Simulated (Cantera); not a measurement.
# Reactions in the system Cr-H-N-O

Source: NASA polynomial tables (part measured, part estimated), evaluated in Cantera. Values are per mole of reaction as written; species without (g) are pure solids or liquids, kept so even where they would boil at 1 bar.

Cr2N + 3 OH(g) ⇌ 2 Cr + O3(g) + NH3(g)

| T (K) | ΔH° (kJ) | ΔS° (J/K) | ΔG° (kJ) | log10 K |
|---|---|---|---|---|
| 300 | 103.3 | -137.3 | 144.5 | -25.16 |
| 850 | 92.4 | -160.3 | 228.7 | -14.05 |
| 950 | 91.5 | -161.3 | 244.8 | -13.46 |
| 1050 | 90.8 | -162.0 | 260.9 | -12.98 |
| 1150 | 90.2 | -162.5 | 277.2 | -12.59 |
| 1250 | 89.8 | -162.9 | 293.4 | -12.26 |
| 1350 | 89.6 | -163.1 | 309.7 | -11.98 |
| 1450 | 89.7 | -163.0 | 326.0 | -11.75 |
| 1550 | 90.0 | -162.8 | 342.3 | -11.54 |
| 1650 | 90.7 | -162.3 | 358.6 | -11.35 |
| 1750 | 91.8 | -161.7 | 374.8 | -11.19 |
| 1850 | 93.3 | -160.9 | 390.9 | -11.04 |
